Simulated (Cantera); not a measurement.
Input: 1 mol CHF₃, 0.81 mol CH₄, equilibrated at 7.60 mbar.

Method: chemical equilibrium by Gibbs-energy minimisation in Cantera with the NASA 1993 tables (ideal gas, pure condensed phases). Candidate condensed phases: C, C₆H₆, C₇H₈, C₈H₁₈; 95 gas species. Rates play no part. All values below are at 1923 K.

Base state: HF 0.827, H₂ 0.169, H 0.00444, C₂H₂ (acetylene) 7.61e-5 (mole fractions); condensed: C(graphite).

Task: What changes in the equilibrium state with this change: pressure from 7.60 mbar to 0.133 bar?

Result: 
```tsv
species	before	after
HF	0.827	0.828
H₂	0.169	0.171
H	0.00444	0.00107
C₂H₂ (acetylene)	7.61e-5	7.70e-5
C(graphite), mol	1.81	1.81
```
